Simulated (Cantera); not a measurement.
Standard-state values (1 bar) from the NASA 1993 polynomials, evaluated with Cantera. Values are per mole of reaction as written; species without (g) are pure solids or liquids, kept so even where they would boil at 1 bar. NbO: taken at fixed stoichiometry.

Q: Between 1075 and 1300 K, where is each reaction favourable under standard conditions?
- 6 H₂O(g) + 5 Nb + 4 NO(g) ⇌ 5 NbO₂(g) + 4 NH₃(g)
- H₂O(g) + Nb₂O₅ ⇌ 2 NbO₂ + 2 OH(g)
- Nb₂O₅ ⇌ 2 NbO + O₃(g)

A: 
- 6 H₂O(g) + 5 Nb + 4 NO(g) ⇌ 5 NbO₂(g) + 4 NH₃(g): ΔG° is -43 kJ at 1075 K and -26 kJ at 1300 K; it stays negative (K > 1). ΔH° is -130 kJ and ΔS° -80 J/K at 1300 K.
- H₂O(g) + Nb₂O₅ ⇌ 2 NbO₂ + 2 OH(g): ΔG° is 464 kJ at 1075 K and 426 kJ at 1300 K; it stays positive (K < 1). ΔH° is 649 kJ and ΔS° 172 J/K at 1300 K.
- Nb₂O₅ ⇌ 2 NbO + O₃(g): ΔG° is 1002 kJ at 1075 K and 963 kJ at 1300 K; it stays positive (K < 1). ΔH° is 1186 kJ and ΔS° 171 J/K at 1300 K.
